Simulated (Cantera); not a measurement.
An adiabatic, constant-pressure homogeneous reactor starts with CH₄ : H₂ : O₂ : N₂ = 1 : 0.04 : 1.06 : 4 (molar parts), at 1498 K and 3.95 atm. Integrator tolerance rtol = 1e-08.

Cantera simulation using GRI-Mech 3.0 (53 species, 325 reactions); the numbers are that mechanism's predictions, not measurements.

Q: What does this change do: H2 0.04 to 0.099 parts?

A: 
```tsv
quantity	before	after
time of steepest temperature rise	0.469 ms	0.368 ms
temperature at 2.00 s	2585 K	2577 K
equilibrium temperature	2585 K	2577 K
x(CH₄) at 2.00 s	1.01e-10 (gas-phase equilibrium 1.14e-10)	1.18e-10 (gas-phase equilibrium 1.33e-10)
x(H₂) at 2.00 s	0.146 (gas-phase equilibrium 0.146)	0.152 (gas-phase equilibrium 0.152)
x(O₂) at 2.00 s	1.78e-5 (gas-phase equilibrium 1.78e-5)	1.52e-5 (gas-phase equilibrium 1.52e-5)
x(HCO) at 2.00 s	4.30e-7 (gas-phase equilibrium 4.30e-7)	4.29e-7 (gas-phase equilibrium 4.29e-7)
x(H₂O₂) at 2.00 s	9.82e-9 (gas-phase equilibrium 9.82e-9)	8.92e-9 (gas-phase equilibrium 8.92e-9)
x(CH₂O) at 2.00 s	2.88e-8 (gas-phase equilibrium 2.88e-8)	3.00e-8 (gas-phase equilibrium 3.00e-8)
```
